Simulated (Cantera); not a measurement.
Cantera run:

```python
import numpy as np
import cantera as ct

gas_names = """
    O2 N2
""".split()
cond_names = """
    Zr(a) ZrN(s) ZrO2(a)
""".split()


def load(file, names, dense=False):
    # The tables refer to 1 bar. Condensed volumes are neglected.
    table = {s.name: s for s in ct.Species.list_from_file(file)}
    out = []
    for n in names:
        d = dict(table[n].input_data)
        d["thermo"] = dict(d["thermo"], **{"reference-pressure": 1e5})
        if dense:
            d["equation-of-state"] = {"model": "constant-volume", "density": "1e6 g/cm^3"}
        out.append(ct.Species.from_dict(d))
    return out


species = {s.name: s for s in load("nasa_gas.yaml", gas_names) + load("nasa_condensed.yaml", cond_names)}
T = 800
g = {n: (s.thermo.h(T) - T * s.thermo.s(T)) / (ct.gas_constant * T * np.log(10)) for n, s in species.items()}
valid = cond_names  # the entries whose range holds T


def stable(la, lb):
    # potentials (over RT ln 10) of the two non-metals from log10 p(O2) and log10 p(N2) in bar
    mu = {}
    mu["O"] = (g["O2"] + la) / 2
    mu["N"] = (g["N2"] + lb) / 2
    cost = {}
    for n in valid:
        c = species[n].composition
        cost[n] = (g[n] - sum(c.get(e, 0) * m for e, m in mu.items())) / c["Zr"]
    return min(cost, key=cost.get)


results = []
for lb in [0, -2.6, -5.2, -7.9, -10.5, -13.1, -15.8, -18.4, -21]:
    row = [stable(la, lb) for la in [-43, -40.3, -37.6, -34.9, -32.2, -29.6, -26.9, -24.2, -21.5, -18.8, -16.1, -13.4, -10.8, -8.1, -5.4, -2.7, 0]]
    results.append(row)
    print(f"{lb:6.1f}  " + " ".join(f"{valid.index(n):x}" for n in row))
print("key: " + ", ".join(f"{i:x} {n}" for i, n in enumerate(valid)))
```

Output:

```
   0.0  1 2 2 2 2 2 2 2 2 2 2 2 2 2 2 2 2
  -2.6  2 2 2 2 2 2 2 2 2 2 2 2 2 2 2 2 2
  -5.2  2 2 2 2 2 2 2 2 2 2 2 2 2 2 2 2 2
  -7.9  2 2 2 2 2 2 2 2 2 2 2 2 2 2 2 2 2
 -10.5  2 2 2 2 2 2 2 2 2 2 2 2 2 2 2 2 2
 -13.1  2 2 2 2 2 2 2 2 2 2 2 2 2 2 2 2 2
 -15.8  2 2 2 2 2 2 2 2 2 2 2 2 2 2 2 2 2
 -18.4  2 2 2 2 2 2 2 2 2 2 2 2 2 2 2 2 2
 -21.0  2 2 2 2 2 2 2 2 2 2 2 2 2 2 2 2 2
key: 0 Zr(a), 1 ZrN(s), 2 ZrO2(a)
```

Cantera with NASA thermochemical tables; ideal gases at 1 bar, condensed phases pure. ZrN: taken at fixed stoichiometry.
